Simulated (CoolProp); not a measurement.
A single-stage vapour-compression cycle with the fluid: evaporating at 311.15 K (dew point), condensing at 365.15 K (bubble point), superheat 8 K, subcooling 8 K, compressor efficiency 0.8, no pressure losses. The same conditions are run with several fluids, on thermodynamics alone (safety and materials aside).

The numbers come from the reference Helmholtz-energy equation of state of each fluid (R124: de Vries 1995; diethyl ether: Thol 2014; R114: Platzer 1990; fluoroethane (R161): Wu 2012; R134a: Tillner-Roth 1994; trans-2-butene: Lemmon 2005) in CoolProp. The equations of Platzer and Polt are older, rougher fits.

| fluid | cooling COP | pressure ratio | discharge temperature (K) | refrigerating effect (kJ/kg) | volumetric capacity (kJ/m³) |
|---|---|---|---|---|---|
| R124 | 3.35 | 3.61 | 373.6 | 88.1 | 2910 |
| diethyl ether | 3.80 | 4.73 | 365.6 | 255 | 856 |
| R114 | 3.49 | 3.78 | 365.1 | 79.9 | 1790 |
| fluoroethane (R161) | 3.19 | 3.19 | 393.2 | 210 | 6070 |
| R134a | 3.05 | 3.51 | 382.5 | 98.9 | 4440 |
| trans-2-butene | 3.73 | 3.70 | 374.4 | 264 | 2120 |

The compression ends wet for: R114.
